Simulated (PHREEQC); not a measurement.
PHREEQC input (Pitzer model, pitzer.dat):

```
SOLUTION 1
  temp 25
  units mol/kgw
  pH 7 charge
  Na 8.15
  B 0.4
  Br 0.069
  K 0.069
END
```

Output (species under 1e-12 mol/kgw left out):

```
Initial solution 1.

-----------------------------Solution composition------------------------------

	Elements           Molality       Moles

	B                 4.000e-01   4.000e-01
	Br                6.900e-02   6.900e-02
	K                 6.900e-02   6.900e-02
	Na                8.150e+00   8.150e+00

----------------------------Description of solution----------------------------

                                       pH  =  15.617      Charge balance
                                       pe  =   4.000
    Specific Conductance (µS/cm,  25°C)  = 516842
                        Density (g/cm³)  =   1.26071
                               Volume (L)  =   1.07790
                        Activity of water  =   0.601
                 Ionic strength (mol/kgw)  =   8.219e+00
                       Mass of water (kg)  =   1.000e+00
                 Total alkalinity (eq/kg)  =   8.150e+00
                       Temperature (°C)  =  25.00
                  Electrical balance (eq)  =  -2.719e-08
 Percent error, 100*(Cat-|An|)/(Cat+|An|)  =  -0.00
                               Iterations  =  26
                         Gamma iterations  =   7
                      Osmotic coefficient  =   1.71933
                         Density of water  =   0.99704
                                  Total H  = 1.203624e+02
                                  Total O  = 6.485622e+01

----------------------------Distribution of species----------------------------

                                                    MacInnes  MacInnes
                                MacInnes       Log       Log       Log    mole V
   Species          Molality    Activity  Molality  Activity     Gamma  cm³/mol

   OH-             7.750e+00   2.520e+01     0.889     1.401     0.512      7.53
   H2O             5.551e+01   6.010e-01     1.744    -0.221     0.000     18.07
B             4.000e-01
   B(OH)4-         4.000e-01   2.167e-01    -0.398    -0.664    -0.266     (0)
   B(OH)3          7.476e-07   1.509e-07    -6.126    -6.821    -0.695     39.23
   B4O5(OH)4-2     4.242e-09   3.010e-12    -8.372   -11.521    -3.149     (0)
   B3O3(OH)4-      1.551e-11   1.168e-12   -10.809   -11.933    -1.123     (0)
Br            6.900e-02
   Br-             6.900e-02   2.582e-02    -1.161    -1.588    -0.427     26.27
K             6.900e-02
   K+              6.900e-02   1.567e-01    -1.161    -0.805     0.356     13.09
Na            8.150e+00
   Na+             8.150e+00   1.077e+01     0.911     1.032     0.121      1.71

------------------------------Saturation indices-------------------------------

  Phase               SI** log IAP   log K(298 K,   1 atm)

  Borax            -7.56      4.91   12.46  Na2(B4O5(OH)4):8H2O
  Boric_acid,s     -6.79     -6.82   -0.03  B(OH)3
  H2O(g)           -1.72     -0.22    1.50  H2O
  K2B4O7:4H2O     -11.35      2.56   13.91  K2B4O7:4H2O
  KB5O8:4H2O      -23.30    -18.63    4.67  KB5O8:4H2O
  NaB5O8:5H2O     -22.91    -17.02    5.89  NaB5O8:5H2O
  NaBO2:4H2O       -0.40      9.16    9.57  NaBO2:4H2O

**For a gas, SI = log10(fugacity). Fugacity = pressure * phi / 1 atm.
  For ideal gases, phi = 1.
```

Precipitation was switched off in this run. In brines, pH and single-ion activities rest on the MacInnes convention. Rows of some solids may be left out of the saturation table. The pe isn't typed and stays at its default of 4, so the indices of metals, sulfur and redox gases mean little. The printed conductance leaves out ions that have no diffusion coefficient in the database.
